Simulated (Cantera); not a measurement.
Stirred combustor or abatement burner

A perfectly stirred reactor is fed with 5.49 % C2H4, 19.8 % O2, 74.7 % N2, equivalence ratio 0.83, at 7.10 bar; it is adiabatic with a 325 K inlet, and is followed from long to short residence time, starting on the burning branch (τ in s: 0.48, 0.18, 0.071, 0.027, 0.01, 0.0039, 0.0015, 0.00057, 0.00022, 8.4e-05, 3.2e-05).

Model: GRI-Mech 3.0 (53 species, 325 reactions), integrated in Cantera. GRI-Mech 3.0 was tuned for natural gas; its chemistry of ethylene as a main component is partial and can be far from experiment.

```
τ (s)    T (K)    x C2H4    x O2    x NO2    x CH4    x C2H6     x CO
-------  -----  --------  ------  -------  -------  --------  -------
0.48      2246   8.62e-8  0.0317  5.43e-6  3.13e-9    <1e-12  0.00189
0.18      2247   2.26e-7  0.0321  4.40e-6  8.17e-9    <1e-12  0.00193
0.071     2249   5.58e-7  0.0326  3.15e-6  2.00e-8    <1e-12  0.00201
0.027     2249   1.41e-6  0.0332  1.99e-6  4.93e-8    <1e-12  0.00219
0.010     2245   3.50e-6  0.0337  1.20e-6  1.17e-7  1.72e-12  0.00263
0.0039    2236   7.81e-6  0.0343  7.97e-7  2.41e-7  6.54e-12  0.00356
0.0015    2218   1.63e-5  0.0353  5.72e-7  4.51e-7  2.62e-11  0.00539
0.00057   2185   3.21e-5  0.0368  4.03e-7  8.26e-7  1.06e-10  0.00853
0.00022   2135   6.19e-5  0.0392  2.64e-7  1.64e-6  4.32e-10   0.0132
8.4e-5    2063  0.000125  0.0429  1.66e-7  4.06e-6   2.04e-9   0.0199
3.2e-5    1960  0.000288  0.0489  9.85e-8  1.40e-5   1.36e-8   0.0297
```
x: mole fraction; the columns are a selection and need not sum to one.
